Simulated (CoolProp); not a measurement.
The fluid at 298.15 K and 1.54 MPa is throttled through a valve to 0.995 MPa with no heat exchange. The same conditions are run with several fluids, on thermodynamics alone (safety and materials aside).

Values from CoolProp's reference Helmholtz-energy equation of state of each fluid (dimethyl carbonate: Zhou 2011; isopentane: Lemmon 2006; R1336mzz(Z): McLinden 2020; cyclohexane: Zhou 2014; tetradecamethylhexasiloxane (MD4M): Thol 2019).

| fluid | temperature change (K) | final density (kg/m³) |
|---|---|---|
| dimethyl carbonate | +0.2 | 1060 |
| isopentane | +0.2 | … |
| R1336mzz(Z) | … | … |
| cyclohexane | +0.2 | … |
| tetradecamethylhexasiloxane (MD4M) | +0.2 | … |

Question: Some entries are withheld; supply them.

Answer: 
- isopentane, final density (kg/m³): 616
- R1336mzz(Z), temperature change (K): +0.1
- R1336mzz(Z), final density (kg/m³): 1370
- cyclohexane, final density (kg/m³): 775
- tetradecamethylhexasiloxane (MD4M), final density (kg/m³): 888
